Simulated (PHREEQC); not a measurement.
**Sulfide liquor: an equilibrium model**

Dissolve 0.0025 mol NaHS, 0.096 mol NaOH, 0.0026 mol ZnCl2 and 0.15 mol HF per kg of water at 25 °C. Closed to the air; pH follows from the charge balance.

Computed with PHREEQC (ion-association model, phreeqc.dat).

Q: Give the saturation index SI = log(IAP/K) of Halite (NaCl), Sphalerite (ZnS), before anything precipitates. Which could form?

A: Halite -5.09; Sphalerite +4.32. Supersaturated: Sphalerite. (pH 3.35.)

A positive SI says that a solid can form, not how fast.
